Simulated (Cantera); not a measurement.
Source: NASA polynomial tables (part measured, part estimated), evaluated in Cantera. Values are per mole of reaction as written; species without (g) are pure solids or liquids, kept so even where they would boil at 1 bar. TiO: taken at fixed stoichiometry.

4 Cl2(g) + 2 TiO → 2 TiCl4(g) + O2(g)

```
T (K)    ΔH° (kJ)   ΔS° (J/K)    ΔG° (kJ)     log10 K
-----  ----------  ----------  ----------  ----------
425        -440.8       -46.3      -421.1       51.76
450    (withheld)  (withheld)  (withheld)  (withheld)
475        -440.9       -46.5      -418.8       46.05
500        -441.0       -46.7      -417.6       43.63
525        -441.1       -46.9      -416.5       41.44
550    (withheld)  (withheld)  (withheld)  (withheld)
```

### Question
Some entries are withheld; supply them.

### Answer

- 450, ΔH° (kJ): -440.8
- 450, ΔS° (J/K): -46.4
- 450, ΔG° (kJ): -420.0
- 450, log10 K: 48.75
- 550, ΔH° (kJ): -441.2
- 550, ΔS° (J/K): -47.1
- 550, ΔG° (kJ): -415.3
- 550, log10 K: 39.44
